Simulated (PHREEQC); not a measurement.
PHREEQC input (Pitzer model, pitzer.dat):

```
SOLUTION 1
  temp 20
  units mol/kgw
  pH 7 charge
  Na 1.6
  Cl 0.118
  Ca 0.059
  Br 0.12
  K 0.12
END
```

Output:

```
Initial solution 1.

-----------------------------Solution composition------------------------------

	Elements           Molality       Moles

	Br                1.200e-01   1.200e-01
	Ca                5.900e-02   5.900e-02
	Cl                1.180e-01   1.180e-01
	K                 1.200e-01   1.200e-01
	Na                1.600e+00   1.600e+00

----------------------------Description of solution----------------------------

                                       pH  =  14.198      Charge balance
                                       pe  =   4.000
    Specific Conductance (µS/cm,  20°C)  = 205547
                        Density (g/cm³)  =   1.07886
                               Volume (L)  =   1.00553
                        Activity of water  =   0.939
                 Ionic strength (mol/kgw)  =   1.897e+00
                       Mass of water (kg)  =   1.000e+00
                 Total alkalinity (eq/kg)  =   1.600e+00
                       Temperature (°C)  =  20.00
                  Electrical balance (eq)  =  -6.851e-11
 Percent error, 100*(Cat-|An|)/(Cat+|An|)  =  -0.00
                               Iterations  =  17
                         Gamma iterations  =   5
                      Osmotic coefficient  =   0.95932
                         Density of water  =   0.99820
                                  Total H  = 1.126124e+02
                                  Total O  = 5.710622e+01

----------------------------Distribution of species----------------------------

                                                    MacInnes  MacInnes
                                MacInnes       Log       Log       Log    mole V
   Species          Molality    Activity  Molality  Activity     Gamma  cm³/mol

   OH-             1.600e+00   1.014e+00     0.204     0.006    -0.198     -1.05
   H+              1.205e-14   6.339e-15   -13.919   -14.198    -0.279      0.00
   H2O             5.551e+01   9.394e-01     1.744    -0.027     0.000     18.05
Br            1.200e-01
   Br-             1.200e-01   6.889e-02    -0.921    -1.162    -0.241     25.38
Ca            5.900e-02
   Ca+2            5.900e-02   9.488e-04    -1.229    -3.023    -1.794    -16.17
Cl            1.180e-01
   Cl-             1.180e-01   6.743e-02    -0.928    -1.171    -0.243     19.08
K             1.200e-01
   K+              1.200e-01   9.286e-02    -0.921    -1.032    -0.111     10.15
Na            1.600e+00
   Na+             1.600e+00   1.098e+00     0.204     0.041    -0.163     -0.10

------------------------------Saturation indices-------------------------------

  Phase               SI** log IAP   log K(293 K,   1 atm)

  H2O(g)           -1.66     -0.03    1.63  H2O
  Halite           -2.70     -1.13    1.57  NaCl
  Portlandite       2.18     -3.01   -5.19  Ca(OH)2
  Sylvite          -3.05     -2.20    0.84  KCl

**For a gas, SI = log10(fugacity). Fugacity = pressure * phi / 1 atm.
  For ideal gases, phi = 1.
```

No solid was allowed to form. Saturation is exceeded, for instance for Portlandite; the values hold only as long as no solid forms. Species that the database lacks are ignored. In brines, pH and single-ion activities rest on the MacInnes convention. Rows of some solids may be left out of the saturation table. The pe isn't typed and stays at its default of 4, so the indices of metals, sulfur and redox gases mean little.
